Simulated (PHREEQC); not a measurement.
Model water analysis in mmol/kgw, 5 °C, pH 3.34: Na 66; K 3.37; Ca 3.21; Mg 3.21; Cl 11.5; S(6) 36.2; Li 0.0318; B 0.0181; Ba 0.02.

Cl is adjusted to close the charge balance.
Valence states are taken as typed.

Computed with PHREEQC (Pitzer model, pitzer.dat).

Q: The ionic strength comes out as 0.125 mol/kgw. What activity coefficients do Mg+2, Li+, H+, Na+, SO4-2 get?

A: Mg+2 0.27, Li+ 0.78, H+ 0.73, Na+ 0.75, SO4-2 0.30. Single-ion values are on the MacInnes scale.

No solid was allowed to form. Saturation is exceeded, for instance for Barite; the values hold only as long as no solid forms. Away from 25 °C the constants follow the database's enthalpies or fits; those with neither stay at their 25 °C values.
